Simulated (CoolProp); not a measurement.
The fluid at 374.58 K and 3.2 MPa (gas) is heated at constant pressure to 426.3 K. The same conditions are run with several fluids, on thermodynamics alone (safety and materials aside).

Computed with CoolProp (reference Helmholtz-energy equation of state of each fluid (nitrous oxide: Lemmon 2006; R13: Platzer 1990; CHF3 (R23): Penoncello 2003; R143a: Lemmon and Jacobsen 2000; ammonia: Gao 2020)). The equations of Platzer and Polt are older, rougher fits.

Problem. Rank nitrous oxide, R13, CHF3 (R23), R143a, ammonia by heat (kJ/kg), highest first.

Solution. ammonia (154), R143a (70.6), nitrous oxide (55.1), CHF3 (R23) (50.2), R13 (42.7)

```csv
fluid,final density (kg/m³)
nitrous oxide,41.9
R13,103
CHF3 (R23),67.6
R143a,89.8
ammonia,16.9
```
